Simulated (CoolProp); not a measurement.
A simple Rankine cycle with CF3OCH3 (HFE-143m): condensing at 310.15 K, boiler at 2.11 MPa, turbine inlet 355.7 K, turbine efficiency 0.8, pump efficiency 0.6, no recuperator. Each further row changes one setting.

Computed with CoolProp (reference Helmholtz-energy equation of state, Akasaka 2012).

| case | thermal efficiency (%) | net work (kJ/kg) | heat in (kJ/kg) | turbine exit temperature (K) | volume ratio over the turbine |
|---|---|---|---|---|---|
| as stated | 7.3 | … | 189 | … | 2.97 |
| turbine inlet 375.7 K | 7.5 | 16.4 | … | 341.2 | 2.80 |
| condensing temperature 302.15 K | 8.7 | 17.4 | 201 | 310.7 | 3.73 |
| boiler pressure 1.48 MPa | 5.1 | 10.4 | 205 | 334.8 | 1.91 |
| turbine efficiency 0.7 | 6.2 | 11.8 | 189 | 319.4 | … |

Question: Complete the blanks.

Answer: 
- as stated, net work (kJ/kg): 13.8
- as stated, turbine exit temperature (K): 317.7
- turbine inlet 375.7 K, heat in (kJ/kg): 218
- turbine efficiency 0.7, volume ratio over the turbine: 3.00
